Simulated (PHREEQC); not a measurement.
Predominance of Mn at 25 °C: total Mn 4e-06 mol/kgw, in an inert sodium salt; pH is set by adding NaOH or an inert acid, and the ionic strength runs from 0.10 to 0.24 mol/kgw over the map. No CO2 enters from the air. The second axis is pe, inside the stability field of water, with full redox equilibrium. Solids allowed: Pyrochroite, Pyrolusite, Manganite, Hausmannite, Bixbyite. Others were left out.  Each point names the form that holds most of the Mn.

Model: ion-association model, wateq4f.dat, run in PHREEQC.

Problem. Which form predominates at each of these points? (1) pH 12, pe -6 (Eh -0.35 V); (2) pH 11, pe 1 (Eh 0.06 V); (3) pH 12, pe -10 (Eh -0.59 V).

Solution. (1) Pyrochroite (solid); (2) Hausmannite (solid); (3) Pyrochroite (solid).

Phases and species missing from the database can't appear, and slow reactions may keep a real system off this map.
